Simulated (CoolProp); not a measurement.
A single-stage vapour-compression cycle with the fluid: evaporating at 281.15 K (dew point), condensing at 318.15 K (bubble point), superheat 10 K, subcooling 2 K, compressor efficiency 0.9, no pressure losses. The same conditions are run with several fluids, on thermodynamics alone (safety and materials aside).

The numbers come from the reference Helmholtz-energy equation of state of each fluid (vinyl chloride: Thol 2022; R227EA: Lemmon 2016; R125: Lemmon 2005; fluoroethane (R161): Wu 2012; diethyl ether: Thol 2014; chlorine: Thol 2021) in CoolProp.

**Question.** Rank vinyl chloride, R227EA, R125, fluoroethane (R161), diethyl ether, chlorine by cooling COP, highest first.

**Answer.** diethyl ether (6.07), vinyl chloride (6.03), chlorine (5.81), fluoroethane (R161) (5.69), R227EA (5.43), R125 (4.87)

| fluid | pressure ratio | discharge temperature (K) | refrigerating effect (kJ/kg) | volumetric capacity (kJ/m³) |
|---|---|---|---|---|
| vinyl chloride | 3.00 | 351.4 | 292 | 1820 |
| R227EA | 3.08 | 320.0 | 87.4 | 1740 |
| R125 | 2.64 | 330.6 | 86.8 | 4390 |
| fluoroethane (R161) | 2.73 | 344.5 | 300 | 3750 |
| diethyl ether | 4.08 | 325.4 | 315 | 350 |
| chlorine | 2.71 | 380.1 | 231 | 3450 |
